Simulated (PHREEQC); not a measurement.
Part of a PHREEQC output (ion-association model, wateq4f.dat) (species under 1e-09 mol/kgw left out):

```
Initial solution 1.

-----------------------------Solution composition------------------------------

	Elements           Molality       Moles

	Cl                2.300e-03   2.300e-03
	F                 1.700e-01   1.700e-01
	K                 1.180e-03   1.180e-03
	Na                2.300e-03   2.300e-03
	P                 5.900e-04   5.900e-04

----------------------------Description of solution----------------------------

                                       pH  =   2.178      Charge balance
                                       pe  =   4.000
                        Activity of water  =   0.997
                 Ionic strength (mol/kgw)  =   1.085e-02
                       Mass of water (kg)  =   1.000e+00
                 Total alkalinity (eq/kg)  =  -1.694e-01
                       Temperature (°C)  =  85.00
                  Electrical balance (eq)  =  -2.672e-11
 Percent error, 100*(Cat-|An|)/(Cat+|An|)  =  -0.00
                               Iterations  =   9
                                  Total H  = 1.111830e+02
                                  Total O  = 5.550858e+01

----------------------------Distribution of species----------------------------

                                               Log       Log       Log    mole V
   Species          Molality    Activity  Molality  Activity     Gamma  cm³/mol

   H+              7.373e-03   6.637e-03    -2.132    -2.178    -0.046      0.00
   H2O             5.551e+01   9.970e-01     1.744    -0.001     0.000     18.60
Cl            2.300e-03
   Cl-             2.300e-03   2.034e-03    -2.638    -2.692    -0.053     (0)
F             1.700e-01
   HF              1.479e-01   1.483e-01    -0.830    -0.829     0.001     (0)
   H2F2            5.271e-03   5.284e-03    -2.278    -2.277     0.001     (0)
   F-              5.118e-03   4.524e-03    -2.291    -2.344    -0.054     (0)
   HF2-            3.201e-03   2.830e-03    -2.495    -2.548    -0.054     (0)
   NaF             5.287e-06   5.300e-06    -5.277    -5.276     0.001     (0)
K             1.180e-03
   K+              1.180e-03   1.043e-03    -2.928    -2.982    -0.053     (0)
Na            2.300e-03
   Na+             2.295e-03   2.036e-03    -2.639    -2.691    -0.052     (0)
   NaF             5.287e-06   5.300e-06    -5.277    -5.276     0.001     (0)
P             5.900e-04
   H3PO4           3.608e-04   3.617e-04    -3.443    -3.442     0.001     (0)
   H2PO4-          2.292e-04   2.040e-04    -3.640    -3.690    -0.051     (0)
   HPO4-2          4.045e-09   2.525e-09    -8.393    -8.598    -0.205     (0)

------------------------------Saturation indices-------------------------------

  Phase               SI** log IAP   log K(358 K,   1 atm)

  H2(g)           -12.36    -15.72   -3.37  H2
  H2O(g)           -0.22     -0.00    0.22  H2O
  Halite           -7.08     -5.38    1.69  NaCl
  O2(g)           -41.71    -44.82   -3.11  O2

**For a gas, SI = log10(fugacity). Fugacity = pressure * phi / 1 atm.
  For ideal gases, phi = 1.
```

What share of the F does its main species hold, and what mean charge does dissolved F carry?

HF holds 87 % of the F; over all its species the charge per F is -0.05.

This is a speciation only: nothing precipitates in the calculation. Species that the database lacks are ignored. wateq4f.dat counts part of the HF as a dimer, H2F2, which phreeqc.dat doesn't know; its constant is uncertain. H3PO4, which wateq4f.dat lacks, is added to it with the constant of phreeqc.dat. Constants without temperature data keep their 25 °C values here. Rows of some solids may be left out of the saturation table. The pe isn't typed and stays at its default of 4, so the indices of metals, sulfur and redox gases mean little. Solids whose constants lack an enthalpy keep their 25 °C log K in the table.
